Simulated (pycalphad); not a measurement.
Phase fractions of Si-0.92Mn (at.%)

Computed with pycalphad from the COST 507 light-alloy database (1999), at 1 atm. These are 1990s assessments: newer ones move some temperatures and phases. Amounts are mole fractions of atoms. Diffusion is slow at the low end, where real alloys seldom reach equilibrium.

| T (°C) | LIQUID | DIAMOND_A4 | MN11SI19 |
|---|---|---|---|
| 1437 | 1.000 | - | - |
| 1357 | 0.088 | 0.912 | - |
| 1277 | 0.042 | 0.958 | - |
| 1197 | 0.032 | 0.968 | - |
| 1117 | - | 0.975 | 0.025 |
| 1037 | - | 0.975 | 0.025 |
| 957 | - | 0.975 | 0.025 |
| 877 | - | 0.975 | 0.025 |
| 797 | - | 0.975 | 0.025 |
| 717 | - | 0.975 | 0.025 |
| 637 | - | 0.975 | 0.025 |
| 557 | - | 0.975 | 0.025 |
| 477 | - | 0.975 | 0.025 |
| 397 | - | 0.975 | 0.025 |
| 317 | - | 0.975 | 0.025 |
| 237 | - | 0.975 | 0.025 |

Database names, with the compositions (at.%) that they take in these runs: MN11SI19: Si 63 Mn 37. DIAMOND_A4 is diamond (Si).
